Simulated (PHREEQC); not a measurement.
Part of a PHREEQC output (ion-association model, phreeqc.dat) (species under 1e-09 mol/kgw left out):

```
Initial solution 1.

-----------------------------Solution composition------------------------------

	Elements           Molality       Moles

	F                 3.077e-02   3.077e-02
	Na                1.500e-03   1.500e-03
	Si                4.500e-05   4.500e-05

----------------------------Description of solution----------------------------

                                       pH  =   2.436      Charge balance
                                       pe  =   4.000
    Specific Conductance (µS/cm,  25°C)  = 1626
                        Density (g/cm³)  =   0.99738
                               Volume (L)  =   1.00328
                        Activity of water  =   0.999
                 Ionic strength (mol/kgw)  =   5.474e-03
                       Mass of water (kg)  =   1.000e+00
                 Total alkalinity (eq/kg)  =  -2.927e-02
                       Temperature (°C)  =  25.00
                  Electrical balance (eq)  =  -1.246e-16
 Percent error, 100*(Cat-|An|)/(Cat+|An|)  =  -0.00
                               Iterations  =  10
                                  Total H  = 1.110415e+02
                                  Total O  = 5.550622e+01

----------------------------Distribution of species----------------------------

                                               Log       Log       Log    mole V
   Species          Molality    Activity  Molality  Activity     Gamma  cm³/mol

   H+              3.933e-03   3.662e-03    -2.405    -2.436    -0.031      0.00
   H2O             5.551e+01   9.994e-01     1.744    -0.000     0.000     18.07
F             3.077e-02
   HF              2.469e-02   2.473e-02    -1.607    -1.607     0.001     12.50
   F-              4.877e-03   4.502e-03    -2.312    -2.347    -0.035     -1.28
   HF2-            4.622e-04   4.271e-04    -3.335    -3.369    -0.034     22.10
   SiF6-2          4.500e-05   3.301e-05    -4.347    -4.481    -0.135     42.73
   NaF             3.581e-06   3.586e-06    -5.446    -5.445     0.001      7.26
Na            1.500e-03
   Na+             1.496e-03   1.384e-03    -2.825    -2.859    -0.034     -1.42
   NaF             3.581e-06   3.586e-06    -5.446    -5.445     0.001      7.26
Si            4.500e-05
   SiF6-2          4.500e-05   3.301e-05    -4.347    -4.481    -0.135     42.73

------------------------------Saturation indices-------------------------------

  Phase               SI** log IAP   log K(298 K,   1 atm)

  Chalcedony       -7.29    -10.84   -3.55  SiO2
  H2(g)           -12.92    -16.02   -3.10  H2
  H2O(g)           -1.50     -0.00    1.50  H2O
  O2(g)           -57.44    -60.34   -2.89  O2
  Quartz           -6.86    -10.84   -3.98  SiO2
  SiO2(a)          -8.13    -10.84   -2.71  SiO2

**For a gas, SI = log10(fugacity). Fugacity = pressure * phi / 1 atm.
  For ideal gases, phi = 1.
```

### Question
What share of the F does its main species hold, and what mean charge does dissolved F carry?

### Answer
HF holds 80 % of the F; over all its species the charge per F is -0.18.

Precipitation was switched off in this run. Complexes and solids missing from the database can't appear. SiF6-2 is the database's only silicon fluoride. Rows of some solids may be left out of the saturation table. The pe isn't typed and stays at its default of 4, so the indices of metals, sulfur and redox gases mean little. The printed conductance leaves out ions that have no diffusion coefficient in the database.
